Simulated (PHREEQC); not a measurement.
Part of a PHREEQC output (ion-association model, phreeqc.dat) (species under 1e-09 mol/kgw left out):

```
Initial solution 1.

-----------------------------Solution composition------------------------------

	Elements           Molality       Moles

	F                 2.801e-01   2.801e-01
	N(-3)             8.900e-05   8.900e-05
	Si                9.700e-04   9.700e-04

----------------------------Description of solution----------------------------

                                       pH  =   1.752      Charge balance
                                       pe  =   4.000
    Specific Conductance (µS/cm,  35°C)  = 8399
                        Density (g/cm³)  =   0.99623
                               Volume (L)  =   1.00943
                        Activity of water  =   0.995
                 Ionic strength (mol/kgw)  =   2.106e-02
                       Mass of water (kg)  =   1.000e+00
                 Total alkalinity (eq/kg)  =  -2.800e-01
                       Temperature (°C)  =  35.00
                  Electrical balance (eq)  =  -2.750e-16
 Percent error, 100*(Cat-|An|)/(Cat+|An|)  =  -0.00
                               Iterations  =  15
                                  Total H  = 1.112889e+02
                                  Total O  = 5.550622e+01

----------------------------Distribution of species----------------------------

                                               Log       Log       Log    mole V
   Species          Molality    Activity  Molality  Activity     Gamma  cm³/mol

   H+              2.000e-02   1.772e-02    -1.699    -1.752    -0.053      0.00
   H2O             5.551e+01   9.951e-01     1.744    -0.002     0.000     18.12
F             2.801e-01
   HF              2.470e-01   2.482e-01    -0.607    -0.605     0.002     12.90
   HF2-            9.129e-03   7.905e-03    -2.040    -2.102    -0.063     22.52
   F-              9.019e-03   7.774e-03    -2.045    -2.109    -0.065     -1.18
   SiF6-2          9.700e-04   5.542e-04    -3.013    -3.256    -0.243     43.46
N(-3)         8.900e-05
   NH4+            8.900e-05   7.623e-05    -4.051    -4.118    -0.067     18.28
Si            9.700e-04
   SiF6-2          9.700e-04   5.542e-04    -3.013    -3.256    -0.243     43.46

------------------------------Saturation indices-------------------------------

  Phase               SI** log IAP   log K(308 K,   1 atm)

  Chalcedony       -9.95    -13.39   -3.44  SiO2
  H2(g)           -11.57    -14.70   -3.12  H2
  H2O(g)           -1.26     -0.00    1.26  H2O
  NH3(g)          -12.91    -11.31    1.60  NH3
  O2(g)           -56.91    -59.87   -2.96  O2
  Quartz           -9.55    -13.39   -3.84  SiO2
  SiO2(a)         -10.76    -13.39   -2.63  SiO2

**For a gas, SI = log10(fugacity). Fugacity = pressure * phi / 1 atm.
  For ideal gases, phi = 1.
```

Question: What share of the F does its main species hold, and what mean charge does dissolved F carry?

Answer: HF holds 88 % of the F; over all its species the charge per F is -0.07.

Precipitation was switched off in this run. SiF6-2 is the database's only silicon fluoride. Rows of some solids may be left out of the saturation table. The pe isn't typed and stays at its default of 4, so the indices of metals, sulfur and redox gases mean little. The printed conductance leaves out ions that have no diffusion coefficient in the database. Solids whose constants lack an enthalpy keep their 25 °C log K in the table.
